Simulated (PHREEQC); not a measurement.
Part of a PHREEQC output (ion-association model, phreeqc.dat) (species under 1e-09 mol/kgw left out):

```
Initial solution 1.

-----------------------------Solution composition------------------------------

	Elements           Molality       Moles

	Ca                5.030e-03   5.030e-03
	Cl                2.720e-03   2.720e-03
	Cu(2)             1.130e-04   1.130e-04
	F                 6.600e-05   6.600e-05
	K                 3.000e-03   3.000e-03
	Mg                2.130e-03   2.130e-03
	Na                1.150e-03   1.150e-03
	S(6)              2.120e-02   2.120e-02
	Zn                1.960e-05   1.960e-05

----------------------------Description of solution----------------------------

                                       pH  =   1.880
                                       pe  =   9.000
    Specific Conductance (µS/cm,  20°C)  = 6447
                        Density (g/cm³)  =   1.00030
                               Volume (L)  =   1.00226
                        Activity of water  =   0.999
                 Ionic strength (mol/kgw)  =   4.717e-02
                       Mass of water (kg)  =   1.000e+00
                 Total alkalinity (eq/kg)  =  -2.300e-02
                       Temperature (°C)  =  20.00
                  Electrical balance (eq)  =  -3.454e-03
 Percent error, 100*(Cat-|An|)/(Cat+|An|)  =  -5.56
                               Iterations  =   5
                                  Total H  = 1.110354e+02
                                  Total O  = 5.559102e+01

----------------------------Distribution of species----------------------------

                                               Log       Log       Log    mole V
   Species          Molality    Activity  Molality  Activity     Gamma  cm³/mol

   H+              1.538e-02   1.318e-02    -1.813    -1.880    -0.067      0.00
   H2O             5.551e+01   9.992e-01     1.744    -0.000     0.000     18.05
Ca            5.030e-03
   Ca+2            3.405e-03   1.644e-03    -2.468    -2.784    -0.316    -17.72
   CaSO4           1.479e-03   1.495e-03    -2.830    -2.825     0.005      7.30
   CaHSO4+         1.464e-04   1.209e-04    -3.834    -3.917    -0.083     (0)
Cl            2.720e-03
   Cl-             2.720e-03   2.229e-03    -2.565    -2.652    -0.086     18.07
   CuCl+           2.093e-07   1.719e-07    -6.679    -6.765    -0.086      2.20
   ZnCl+           3.350e-08   2.751e-08    -7.475    -7.560    -0.086    -19.22
Cu(2)         1.130e-04
   Cu+2            7.470e-05   3.677e-05    -4.127    -4.435    -0.308    -26.11
   CuSO4           3.809e-05   3.850e-05    -4.419    -4.415     0.005     12.42
   CuCl+           2.093e-07   1.719e-07    -6.679    -6.765    -0.086      2.20
   CuF+            2.662e-09   2.199e-09    -8.575    -8.658    -0.083     (0)
F             6.600e-05
   HF              6.160e-05   6.228e-05    -4.210    -4.206     0.005     12.26
   F-              4.216e-06   3.443e-06    -5.375    -5.463    -0.088     -1.22
   MgF+            1.724e-07   1.423e-07    -6.764    -6.847    -0.083    -10.45
   CuF+            2.662e-09   2.199e-09    -8.575    -8.658    -0.083     (0)
   NaF             1.823e-09   1.843e-09    -8.739    -8.735     0.005      7.06
K             3.000e-03
   K+              2.903e-03   2.374e-03    -2.537    -2.624    -0.087      8.99
   KSO4-           9.737e-05   8.111e-05    -4.012    -4.091    -0.079     34.13
Mg            2.130e-03
   Mg+2            1.389e-03   6.859e-04    -2.857    -3.164    -0.306    -21.16
   MgSO4           7.412e-04   7.493e-04    -3.130    -3.125     0.005      5.63
   MgF+            1.724e-07   1.423e-07    -6.764    -6.847    -0.083    -10.45
Na            1.150e-03
   Na+             1.121e-03   9.299e-04    -2.950    -3.032    -0.081     -1.50
   NaSO4-          2.878e-05   2.397e-05    -4.541    -4.620    -0.079     15.49
   NaF             1.823e-09   1.843e-09    -8.739    -8.735     0.005      7.06
S(6)          2.120e-02
   SO4-2           1.125e-02   5.312e-03    -1.949    -2.275    -0.326     14.47
   HSO4-           7.409e-03   6.119e-03    -2.130    -2.213    -0.083     40.07
   CaSO4           1.479e-03   1.495e-03    -2.830    -2.825     0.005      7.30
   MgSO4           7.412e-04   7.493e-04    -3.130    -3.125     0.005      5.63
   CaHSO4+         1.464e-04   1.209e-04    -3.834    -3.917    -0.083     (0)
   KSO4-           9.737e-05   8.111e-05    -4.012    -4.091    -0.079     34.13
   CuSO4           3.809e-05   3.850e-05    -4.419    -4.415     0.005     12.42
   NaSO4-          2.878e-05   2.397e-05    -4.541    -4.620    -0.079     15.49
   ZnSO4           6.799e-06   6.873e-06    -5.168    -5.163     0.005     22.58
   Zn(SO4)2-2      6.634e-07   3.086e-07    -6.178    -6.511    -0.332    -16.59
Zn            1.960e-05
   Zn+2            1.210e-05   5.739e-06    -4.917    -5.241    -0.324    -24.54
   ZnSO4           6.799e-06   6.873e-06    -5.168    -5.163     0.005     22.58
   Zn(SO4)2-2      6.634e-07   3.086e-07    -6.178    -6.511    -0.332    -16.59
   ZnCl+           3.350e-08   2.751e-08    -7.475    -7.560    -0.086    -19.22

------------------------------Saturation indices-------------------------------

  Phase               SI** log IAP   log K(293 K,   1 atm)

  Fluorite         -3.05    -13.71  -10.66  CaF2
  Gypsum           -0.48     -5.06   -4.58  CaSO4:2H2O
  H2(g)           -21.80    -24.89   -3.09  H2
  H2O(g)           -1.63     -0.00    1.63  H2O
  Halite           -7.25     -5.68    1.57  NaCl
  O2(g)           -41.39    -44.25   -2.85  O2
  Sylvite          -6.15     -5.28    0.87  KCl
  Zn(OH)2(e)      -12.98     -1.48   11.50  Zn(OH)2

**For a gas, SI = log10(fugacity). Fugacity = pressure * phi / 1 atm.
  For ideal gases, phi = 1.
```

Task: What share of the Na does its main species hold, and what mean charge does dissolved Na carry?

Result: Na+ holds 97 % of the Na; over all its species the charge per Na is 0.95.

No solid was allowed to form. Rows of some solids may be left out of the saturation table.
